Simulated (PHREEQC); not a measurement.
Part of a PHREEQC output (ion-association model, phreeqc.dat) (species under 1e-09 mol/kgw left out):

```
Initial solution 1.

-----------------------------Solution composition------------------------------

	Elements           Molality       Moles

	C(4)              5.700e-03   5.700e-03
	Cl                1.700e-01   1.700e-01
	K                 7.600e-03   7.600e-03
	Li                1.700e-01   1.700e-01
	Na                5.700e-03   5.700e-03

----------------------------Description of solution----------------------------

                                       pH  =  10.329      Charge balance
                                       pe  =   4.000
    Specific Conductance (µS/cm,  60°C)  = 32019
                        Density (g/cm³)  =   0.98861
                               Volume (L)  =   1.01964
                        Activity of water  =   0.994
                 Ionic strength (mol/kgw)  =   1.868e-01
                       Mass of water (kg)  =   1.000e+00
                 Total alkalinity (eq/kg)  =   1.330e-02
                       Total CO2 (mol/kg)  =   5.700e-03
                       Temperature (°C)  =  60.00
                           Pressure (atm)  = 10.00
                  Electrical balance (eq)  =  -3.488e-13
 Percent error, 100*(Cat-|An|)/(Cat+|An|)  =  -0.00
                               Iterations  =   9
                                  Total H  = 1.110164e+02
                                  Total O  = 5.552627e+01

----------------------------Distribution of species----------------------------

                                               Log       Log       Log    mole V
   Species          Molality    Activity  Molality  Activity     Gamma  cm³/mol

   OH-             2.958e-03   2.062e-03    -2.529    -2.686    -0.157     -3.25
   H2O             5.551e+01   9.939e-01     1.744    -0.003     0.000     18.32
C(4)          5.700e-03
   CO3-2           4.082e-03   1.205e-03    -2.389    -2.919    -0.530     -4.20
   HCO3-           1.056e-03   7.786e-04    -2.976    -3.109    -0.132     26.64
   NaCO3-          5.602e-04   4.114e-04    -3.252    -3.386    -0.134      1.52
   NaHCO3          1.340e-06   1.399e-06    -5.873    -5.854     0.019      1.80
   CO2             6.798e-08   7.097e-08    -7.168    -7.149     0.019     36.18
Cl            1.700e-01
   Cl-             1.700e-01   1.199e-01    -0.770    -0.921    -0.151     18.56
K             7.600e-03
   K+              7.600e-03   5.334e-03    -2.119    -2.273    -0.154     10.14
Li            1.700e-01
   Li+             1.700e-01   1.271e-01    -0.770    -0.896    -0.126     -1.68
Na            5.700e-03
   Na+             5.138e-03   3.783e-03    -2.289    -2.422    -0.133      0.23
   NaCO3-          5.602e-04   4.114e-04    -3.252    -3.386    -0.134      1.52
   NaHCO3          1.340e-06   1.399e-06    -5.873    -5.854     0.019      1.80

------------------------------Saturation indices-------------------------------

  Phase               SI** log IAP   log K(333 K,  10 atm)

  CO2(g)           -5.36     -7.15   -1.79  CO2
  H2(g)           -28.80    -31.95   -3.14  H2
  H2O(g)           -0.71     -0.00    0.71  H2O
  Halite           -4.94     -3.34    1.60  NaCl
  O2(g)           -15.32    -18.39   -3.07  O2
  Sylvite          -4.25     -3.19    1.06  KCl

**For a gas, SI = log10(fugacity). Fugacity = pressure * phi / 1 atm.
  For ideal gases, phi = 1.
```

Task: What share of the Na does its main species hold, and what mean charge does dissolved Na carry?

Result: Na+ holds 90 % of the Na; over all its species the charge per Na is 0.80.

This is a speciation only: nothing precipitates in the calculation. At this temperature some constants are extrapolated from 25 °C, and those without enthalpy data are left unchanged. Rows of some solids may be left out of the saturation table. The pe isn't typed and stays at its default of 4, so the indices of metals, sulfur and redox gases mean little. Solids whose constants lack an enthalpy keep their 25 °C log K in the table.
